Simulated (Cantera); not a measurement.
A closed system holds: 1 mol CHF3, 1.2 mol H2, held at 1873.15 K and 1000 Pa.

Cantera equilibrium calculation (NASA polynomials, part measured and part estimated; ideal gas, pure solids and liquids). Candidate condensed phases: C, C6H6, C7H8, C8H18; 95 gas species. The numbers say what is thermodynamically allowed, not how fast it happens.

Base state: HF 0.937, H2 0.0616, H 0.00160, C2H2 (acetylene) 1.93e-5 (mole fractions); condensed: C(graphite).

What changes in the equilibrium state with this change: H2 from 1.2 to 2 mol?


```
species            before    after
----------------  -------  -------
HF                  0.937    0.749
H2                 0.0616    0.248
H                 0.00160  0.00322
C2H2 (acetylene)  1.93e-5  7.75e-5
C(graphite), mol    1.000    0.999
```

What changes in the equilibrium state with this change: H2 from 1.2 to 1.1 mol?


| species | before | after |
|---|---|---|
| HF | 0.937 | 0.967 |
| H2 | 0.0616 | 0.0317 |
| H | 0.00160 | 0.00115 |
| C2H2 (acetylene) | 1.93e-5 | 9.89e-6 |
| C(graphite), mol | 1.000 | 1.000 |
